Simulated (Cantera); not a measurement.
An isothermal, constant-pressure homogeneous reactor starts with 0.968 % CH₃OH, 0.277 % O₂, 98.8 % N₂, equivalence ratio 5.2, at 1075 K and 1.00 bar.

Detailed kinetics in Cantera: GRI-Mech 3.0 (53 species, 325 reactions). GRI-Mech 3.0 was tuned for natural gas; its chemistry of methanol as a main component is partial and can be far from experiment.

x: mole fraction; the columns are a selection and need not sum to one.

```json
[
 {"t (s)": "0.000300", "x CH₃OH": "0.00968", "x O₂": "0.00277", "x H₂O₂": "<1e-12", "x CH₂O": "5.40e-9", "x H": "2.12e-11", "x C₂H₆": "<1e-12"},
 {"t (s)": "0.000784", "x CH₃OH": "0.00968", "x O₂": "0.00277", "x H₂O₂": "<1e-12", "x CH₂O": "1.53e-8", "x H": "2.24e-11", "x C₂H₆": "<1e-12"},
 {"t (s)": "0.00205", "x CH₃OH": "0.00968", "x O₂": "0.00277", "x H₂O₂": "6.67e-12", "x CH₂O": "4.36e-8", "x H": "2.37e-11", "x C₂H₆": "<1e-12"},
 {"t (s)": "0.00536", "x CH₃OH": "0.00968", "x O₂": "0.00277", "x H₂O₂": "9.84e-11", "x CH₂O": "1.22e-7", "x H": "2.51e-11", "x C₂H₆": "2.06e-12"},
 {"t (s)": "0.0140", "x CH₃OH": "0.00968", "x O₂": "0.00276", "x H₂O₂": "1.02e-9", "x CH₂O": "3.44e-7", "x H": "2.96e-11", "x C₂H₆": "5.96e-12"},
 {"t (s)": "0.0366", "x CH₃OH": "0.00968", "x O₂": "0.00276", "x H₂O₂": "8.22e-9", "x CH₂O": "1.16e-6", "x H": "4.97e-11", "x C₂H₆": "1.51e-11"},
 {"t (s)": "0.0958", "x CH₃OH": "0.00967", "x O₂": "0.00276", "x H₂O₂": "6.56e-8", "x CH₂O": "7.02e-6", "x H": "1.76e-10", "x C₂H₆": "3.32e-11"},
 {"t (s)": "0.250", "x CH₃OH": "0.00719", "x O₂": "___", "x H₂O₂": "0.000122", "x CH₂O": "0.00164", "x H": "3.54e-7", "x C₂H₆": "4.27e-11"},
 {"t (s)": "0.655", "x CH₃OH": "1.91e-8", "x O₂": "___", "x H₂O₂": "1.64e-10", "x CH₂O": "2.24e-8", "x H": "9.77e-7", "x C₂H₆": "4.18e-9"},
 {"t (s)": "1.71", "x CH₃OH": "3.54e-11", "x O₂": "___", "x H₂O₂": "4.47e-11", "x CH₂O": "1.84e-10", "x H": "4.55e-7", "x C₂H₆": "1.60e-9"},
 {"t (s)": "4.48", "x CH₃OH": "1.12e-11", "x O₂": "___", "x H₂O₂": "9.47e-12", "x CH₂O": "9.52e-11", "x H": "1.64e-7", "x C₂H₆": "9.76e-10"},
 {"t (s)": "11.7", "x CH₃OH": "3.67e-12", "x O₂": "___", "x H₂O₂": "1.63e-12", "x CH₂O": "7.34e-11", "x H": "6.07e-8", "x C₂H₆": "7.47e-10"},
 {"t (s)": "30.6", "x CH₃OH": "1.28e-12", "x O₂": "___", "x H₂O₂": "<1e-12", "x CH₂O": "6.85e-11", "x H": "2.26e-8", "x C₂H₆": "6.50e-10"},
 {"t (s)": "80.0", "x CH₃OH": "<1e-12", "x O₂": "___", "x H₂O₂": "<1e-12", "x CH₂O": "6.73e-11", "x H": "8.70e-9", "x C₂H₆": "5.85e-10"}
]
```

Fill in the missing entries.


- 0.250, x O₂: 0.00185
- 0.655, x O₂: 8.10e-6
- 1.71, x O₂: 2.68e-6
- 4.48, x O₂: 9.26e-7
- 11.7, x O₂: 3.26e-7
- 30.6, x O₂: 1.16e-7
- 80.0, x O₂: 4.17e-8
